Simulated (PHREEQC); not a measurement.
PHREEQC input (ion-association model, phreeqc.dat):

```
SOLUTION 1
  temp 20
  units mmol/kgw
  pH 7 charge
  S(6) 9.35
  Fe(2) 9
  Cl 0.28
  Cu(2) 0.14
END
```

Output (species under 1e-10 mol/kgw left out):

```
Initial solution 1.

-----------------------------Solution composition------------------------------

	Elements           Molality       Moles

	Cl                2.800e-04   2.800e-04
	Cu(2)             1.400e-04   1.400e-04
	Fe(2)             9.000e-03   9.000e-03
	S(6)              9.350e-03   9.350e-03

----------------------------Description of solution----------------------------

                                       pH  =   3.342      Charge balance
                                       pe  =   4.000
    Specific Conductance (µS/cm,  20°C)  = 1487
                        Density (g/cm³)  =   0.99961
                               Volume (L)  =   1.00181
                        Activity of water  =   1.000
                 Ionic strength (mol/kgw)  =   2.793e-02
                       Mass of water (kg)  =   1.000e+00
                 Total alkalinity (eq/kg)  =  -7.000e-04
                       Temperature (°C)  =  20.00
                  Electrical balance (eq)  =   3.864e-13
 Percent error, 100*(Cat-|An|)/(Cat+|An|)  =   0.00
                               Iterations  =   9
                                  Total H  = 1.110131e+02
                                  Total O  = 5.554362e+01

----------------------------Distribution of species----------------------------

                                               Log       Log       Log    mole V
   Species          Molality    Activity  Molality  Activity     Gamma  cm³/mol

   H+              5.188e-04   4.554e-04    -3.285    -3.342    -0.057      0.00
   H2O             5.551e+01   9.997e-01     1.744    -0.000     0.000     18.05
Cl            2.800e-04
   Cl-             2.785e-04   2.371e-04    -3.555    -3.625    -0.070     18.03
   FeCl+           1.436e-06   1.228e-06    -5.843    -5.911    -0.068     (0)
   CuCl+           3.233e-08   2.756e-08    -7.490    -7.560    -0.069      2.15
Cu(2)         1.400e-04
   Cu+2            9.955e-05   5.541e-05    -4.002    -4.256    -0.254    -26.21
   CuSO4           4.041e-05   4.067e-05    -4.393    -4.391     0.003     12.42
   CuCl+           3.233e-08   2.756e-08    -7.490    -7.560    -0.069      2.15
   CuOH+           1.427e-09   1.216e-09    -8.846    -8.915    -0.069     (0)
Fe(2)         9.000e-03
   Fe+2            6.741e-03   3.752e-03    -2.171    -2.426    -0.254    -22.10
   FeSO4           2.249e-03   2.264e-03    -2.648    -2.645     0.003     24.60
   FeHSO4+         7.820e-06   6.684e-06    -5.107    -5.175    -0.068     (0)
   FeCl+           1.436e-06   1.228e-06    -5.843    -5.911    -0.068     (0)
   FeOH+           2.075e-09   1.781e-09    -8.683    -8.749    -0.066     (0)
S(6)          9.350e-03
   SO4-2           6.879e-03   3.724e-03    -2.162    -2.429    -0.267     14.29
   FeSO4           2.249e-03   2.264e-03    -2.648    -2.645     0.003     24.60
   HSO4-           1.734e-04   1.482e-04    -3.761    -3.829    -0.068     40.03
   CuSO4           4.041e-05   4.067e-05    -4.393    -4.391     0.003     12.42
   FeHSO4+         7.820e-06   6.684e-06    -5.107    -5.175    -0.068     (0)

------------------------------Saturation indices-------------------------------

  Phase               SI** log IAP   log K(293 K,   1 atm)

  H2(g)           -14.72    -17.81   -3.09  H2
  H2O(g)           -1.63     -0.00    1.63  H2O
  Melanterite      -2.58     -4.86   -2.27  FeSO4:7H2O
  O2(g)           -55.54    -58.40   -2.85  O2

**For a gas, SI = log10(fugacity). Fugacity = pressure * phi / 1 atm.
  For ideal gases, phi = 1.
```

This is a speciation only: nothing precipitates in the calculation. Rows of some solids may be left out of the saturation table. The pe isn't typed and stays at its default of 4, so the indices of metals, sulfur and redox gases mean little.
